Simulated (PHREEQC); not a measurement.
PHREEQC input (ion-association model, phreeqc.dat):

```
SOLUTION_MASTER_SPECIES
  Tma  Tma+  0  Tma  74.145  # tetramethylammonium, taken as a free cation
SOLUTION_SPECIES
  Tma+ = Tma+
    -log_k 0
    -gamma 4.0 0
SOLUTION 1
  temp 90
  units mol/kgw
  pH 7 charge
  F 0.07191
  Tma 0.00091
END
```

Output (species under 1e-08 mol/kgw left out):

```
Initial solution 1.

-----------------------------Solution composition------------------------------

	Elements           Molality       Moles

	F                 7.191e-02   7.191e-02
	Tma               9.100e-04   9.100e-04

----------------------------Description of solution----------------------------

                                       pH  =   2.452      Charge balance
                                       pe  =   4.000
    Specific Conductance (µS/cm,  90°C)  = 4111
                        Density (g/cm³)  =   0.96588
                               Volume (L)  =   1.03688
                        Activity of water  =   0.999
                 Ionic strength (mol/kgw)  =   4.727e-03
                       Mass of water (kg)  =   1.000e+00
                 Total alkalinity (eq/kg)  =  -7.100e-02
                       Temperature (°C)  =  90.00
                  Electrical balance (eq)  =  -3.298e-13
 Percent error, 100*(Cat-|An|)/(Cat+|An|)  =  -0.00
                               Iterations  =   9
                                  Total H  = 1.110834e+02
                                  Total O  = 5.550622e+01

----------------------------Distribution of species----------------------------

                                               Log       Log       Log    mole V
   Species          Molality    Activity  Molality  Activity     Gamma  cm³/mol

   H+              3.817e-03   3.535e-03    -2.418    -2.452    -0.033      0.00
   H2O             5.551e+01   9.987e-01     1.744    -0.001     0.000     18.66
F             7.191e-02
   HF              6.617e-02   6.624e-02    -1.179    -1.179     0.000     14.03
   F-              3.711e-03   3.406e-03    -2.431    -2.468    -0.037     -3.23
   HF2-            1.016e-03   9.332e-04    -2.993    -3.030    -0.037     22.01
Tma           9.100e-04
   Tma+            9.100e-04   8.361e-04    -3.041    -3.078    -0.037     (0)

------------------------------Saturation indices-------------------------------

  Phase               SI** log IAP   log K(363 K,   1 atm)

  H2(g)           -13.17    -16.28   -3.12  H2
  H2O(g)           -0.16     -0.00    0.16  H2O
  O2(g)           -39.48    -42.59   -3.11  O2

**For a gas, SI = log10(fugacity). Fugacity = pressure * phi / 1 atm.
  For ideal gases, phi = 1.
```

Precipitation was switched off in this run. (CH3)4N+ isn't in the database: it is added as a free cation with an ion size of 4 Å. Constants without temperature data keep their 25 °C values here. Rows of some solids may be left out of the saturation table. The pe isn't typed and stays at its default of 4, so the indices of metals, sulfur and redox gases mean little. The printed conductance leaves out ions that have no diffusion coefficient in the database. Solids whose constants lack an enthalpy keep their 25 °C log K in the table.
